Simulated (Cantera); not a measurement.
A closed system holds: 1 mol CHF3, 0.28 mol F2, 0.086 mol H2, at 625 K and 3.30 Pa.

Cantera equilibrium calculation (NASA polynomials, part measured and part estimated; ideal gas, pure solids and liquids). Candidate condensed phases: C, C6H6, C7H8, C8H18; 95 gas species. Condensed phases not in the tables: fluorocarbon polymer. Gases not in the tables: C2F6 and larger saturated fluorocarbons. The numbers say what is thermodynamically allowed, not how fast it happens.

Base state: HF 0.663, CF4 0.337 (mole fractions); condensed: C(graphite).

Q: What changes in the equilibrium state with this change: temperature from 625 K to 2148.15 K?

A: 
```csv
species,before,after
F,<1e-9,0.631
HF,0.663,0.337
CF2,<1e-9,0.0258
CF4,0.337,1.81e-5
CF,<1e-9,0.00577
H,<1e-9,0.000203
"C(graphite), mol",0.403,0.890
```
